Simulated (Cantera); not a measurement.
Cantera with NASA thermochemical tables; ideal gases at 1 bar, condensed phases pure. Values are per mole of reaction as written; species without (g) are pure solids or liquids, kept so even where they would boil at 1 bar.

### Question
Between 475 and 1075 K, where is each reaction favourable under standard conditions?
- NH₃(g) + 3 Li(g) → 3 H(g) + Li₃N
- 3 Li + N(g) → Li₃N

### Answer
- NH₃(g) + 3 Li(g) → 3 H(g) + Li₃N: ΔG° is 152 kJ at 475 K and 242 kJ at 1075 K; it stays positive (K < 1). ΔH° is 109 kJ and ΔS° -124 J/K at 1075 K.
- 3 Li + N(g) → Li₃N: ΔG° is -551 kJ at 475 K and -428 kJ at 1075 K; it stays negative (K > 1). ΔH° is -641 kJ and ΔS° -198 J/K at 1075 K.
